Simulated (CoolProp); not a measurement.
The fluid at 298.15 K and 3.66 MPa (liquid) is heated at constant pressure to 413.3 K. The same conditions are run with several fluids, on thermodynamics alone (safety and materials aside).

Computed with CoolProp (reference Helmholtz-energy equation of state of each fluid (sulfur hexafluoride: Guder 2009; n-heptane: Span 2003; dodecamethylcyclohexasiloxane (D6): Colonna 2008; 1-butene: Lemmon 2005; n-perfluorohexane: Gao 2022)).

Rank sulfur hexafluoride, n-heptane, dodecamethylcyclohexasiloxane (D6), 1-butene, n-perfluorohexane by heat (kJ/kg), highest first.

1-butene (330), n-heptane (285), dodecamethylcyclohexasiloxane (D6) (194), sulfur hexafluoride (159), n-perfluorohexane (130)

| fluid | final phase | final density (kg/m³) |
|---|---|---|
| sulfur hexafluoride | gas | 180 |
| n-heptane | liquid | 581 |
| dodecamethylcyclohexasiloxane (D6) | liquid | 855 |
| 1-butene | liquid | 351 |
| n-perfluorohexane | liquid | 1310 |
